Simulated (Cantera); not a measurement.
**Ignition delay**

Mixture: C2H4 : O2 : N2 = 1 : 1.76 : 6.64 (molar parts), at 8.60 bar, adiabatic and at constant pressure. Ignition delay is the time to a rise of 400 K.

Detailed kinetics in Cantera: GRI-Mech 3.0 (53 species, 325 reactions). GRI-Mech 3.0 was tuned for natural gas; its chemistry of ethylene as a main component is partial and can be far from experiment.

| T0 (K) | delay (ms) |
|---|---|
| 1100 | 10.9 |
| 1175 | 1.75 |
| 1250 | 0.268 |
| 1325 | 0.0539 |
| 1400 | 0.0150 |
| 1475 | 0.00660 |
| 1550 | 0.00389 |
| 1625 | 0.00266 |

```json
{
  "apparent activation energy between 1475 and 1625 K": "120 kJ/mol"
}
```
